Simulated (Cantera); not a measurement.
## Stirred combustor or abatement burner

A perfectly stirred reactor is fed with CH4 : H2 : O2 : N2 = 1 : 0.042 : 1.84 : 6.91 (molar parts), at 10.0 bar; it is adiabatic with a 450 K inlet, and is followed from long to short residence time, starting on the burning branch (τ in s: 0.03, 0.017, 0.0093, 0.0051, 0.0028, 0.0016, 0.00086, 0.00047, 0.00026, 0.00014, 8e-05, 4.4e-05).

Model: GRI-Mech 3.0 (53 species, 325 reactions), integrated in Cantera.

```
τ (s)    T (K)     x CH4    x H2      x O2       x H  x CH2CO   x CO2   x H2O2
-------  -----  --------  ------  --------  --------  -------  ------  -------
0.030     2327   7.74e-6  0.0118  0.000294  0.000460  1.33e-8  0.0744  5.27e-8
0.017     2326   1.19e-5  0.0118  0.000374  0.000501  2.24e-8  0.0742  6.21e-8
0.0093    2322   1.80e-5  0.0119  0.000505  0.000563  3.84e-8  0.0740  7.74e-8
0.0051    2318   2.63e-5  0.0120  0.000703  0.000650  6.44e-8  0.0737  1.00e-7
0.0028    2311   3.75e-5  0.0122  0.000995  0.000767  1.06e-7  0.0733  1.33e-7
0.0016    2303   5.20e-5  0.0125   0.00138  0.000908  1.67e-7  0.0727  1.75e-7
0.00086   2291   7.51e-5  0.0129   0.00199   0.00111  2.73e-7  0.0718  2.36e-7
0.00047   2276  0.000109  0.0133   0.00280   0.00135  4.40e-7  0.0706  3.15e-7
0.00026   2257  0.000161  0.0139   0.00390   0.00165  7.13e-7  0.0691  4.14e-7
0.00014   2231  0.000252  0.0147   0.00548   0.00200  1.22e-6  0.0669  5.47e-7
8.0e-5    2202  0.000396  0.0155   0.00748   0.00233  2.13e-6  0.0643  7.05e-7
4.4e-5    2158  0.000712  0.0165    0.0108   0.00258  4.56e-6  0.0600  9.58e-7
```
x: mole fraction; the columns are a selection and need not sum to one.
